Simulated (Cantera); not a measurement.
Predominance diagram of Ti at 1525 K against the partial pressures of O2 and CO (log10, bar). Standard-state values (1 bar) from the NASA 1993 polynomials, evaluated with Cantera. Candidates: Ti(β), TiC(s), TiO(s), TiO2(rutile), Ti2O3(s), Ti3O5(s), Ti4O7(s). Only these pure phases compete in this equilibrium. TiC, TiO: taken at fixed stoichiometry. Not in the tables: Magnéli phases beyond Ti4O7, TiC-TiO solid solutions.

```
log p(CO) \ log p(O2)
        columns: -29, -27.3, -25.6, -23.9, -22.2, -20.5, -18.8, -17.1, -15.4, -13.6, -11.9, -10.2, -8.5, -6.8, -5.1, -3.4, -1.7, 0
      1  A A A A A A A A A B B A A A A A A A
    0.2  A A A A A A A A C B B B A A A A A A
   -0.5  A A A A A A A D C B B B B A A A A A
   -1.3  A A A A A A E D C B B B B B A A A A
   -2.1  A A A A A E F D C B B B B B B A A A
   -2.8  A A A A E E F D C B B B B B B B A A
   -3.6  A A A E E E F D C B B B B B B B B A
   -4.4  A A E E E F F D C B B B B B B B B B
   -5.2  A A E E E F F D C B B B B B B B B B
   -5.9  A E E E G F F D C B B B B B B B B B
   -6.7  E E E E G F F D C B B B B B B B B B
   -7.5  E E E G G F F D C B B B B B B B B B
   -8.2  E E E G G F F D C B B B B B B B B B
     -9  E E E G G F F D C B B B B B B B B B
```

A: out of reach (another gas would pass 10 bar, or a non-metal would condense); B: TiO2(rutile); C: Ti4O7(s); D: Ti3O5(s); E: TiC(s); F: Ti2O3(s); G: TiO(s).
